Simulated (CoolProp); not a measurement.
The fluid at 323.39 K and 0.193 MPa is compressed adiabatically to 1.18 MPa with isentropic efficiency 1. The same conditions are run with several fluids, on thermodynamics alone (safety and materials aside).

Computed with CoolProp (reference Helmholtz-energy equation of state of each fluid (normal hydrogen: Leachman 2009; dimethyl ether: Wu 2011; R134a: Tillner-Roth 1994; 1-butene: Lemmon 2005)).

```
fluid            work (kJ/kg)  final temperature (K)  final density (kg/m³)
---------------  ------------  ---------------------  ---------------------
normal hydrogen          3170                  541.7                      …
dimethyl ether              …                  401.4                      …
R134a                       …                  385.5                      …
1-butene                    …                      …                      …
```

Question: Fill in the missing entries.

Answer: 
- normal hydrogen, final density (kg/m³): 0.526
- dimethyl ether, work (kJ/kg): 112
- dimethyl ether, final density (kg/m³): 17.7
- R134a, work (kJ/kg): 49.1
- R134a, final density (kg/m³): 41.7
- 1-butene, work (kJ/kg): 86.8
- 1-butene, final temperature (K): 386.0
- 1-butene, final density (kg/m³): 24.3
